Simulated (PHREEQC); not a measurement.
Model water analysis in mg/L, 25 °C, pH 6.34, pe 1.3:

```csv
constituent,mg/L
Na,4.23
K,0.162
Ca,0.609
Mg,0.427
Cl,0.821
S(6) as SO4,6.13
Alkalinity as HCO3,5.7
Br,0.461
Ba,0.252
Fe(2),0.00527
Sr,0.162
B,0.0157
```

Valence states are taken as typed.

All values are PHREEQC results (ion-association model, wateq4f.dat), not measurements.

```json
[
 {"quantity": "MgSO4 (mol/kgw)", "before": "2.17e-7", "after": "1.68e-6"},
 {"quantity": "CaSO4 (mol/kgw)", "before": "1.60e-7", "after": "1.24e-6"},
 {"quantity": "NaSO4- (mol/kgw)", "before": "5.36e-8", "after": "4.49e-7"},
 {"quantity": "BaSO4 (mol/kgw)", "before": "4.77e-8", "after": "3.61e-7"},
 {"quantity": "SI of Barite (BaSO4)", "before": "-0.05", "after": "+0.83"},
 {"quantity": "SI of Celestite (SrSO4)", "before": "-3.38", "after": "-2.49"}
]
```

Question: Name the change that produced these shifts.
(A) all concentrations times 3 at the same typed pH
(B) Sr from 0.162 to 0.486 mg/L
(C) pH from 6.34 to 7.34 at the same alkalinity
(D) K from 0.162 to 0.081 mg/L
(E) pH from 6.34 to 5.5 at the same alkalinity

Answer: A, all concentrations times 3 at the same typed pH

Precipitation was switched off in this run. Some of these states are supersaturated (in Barite, for instance).
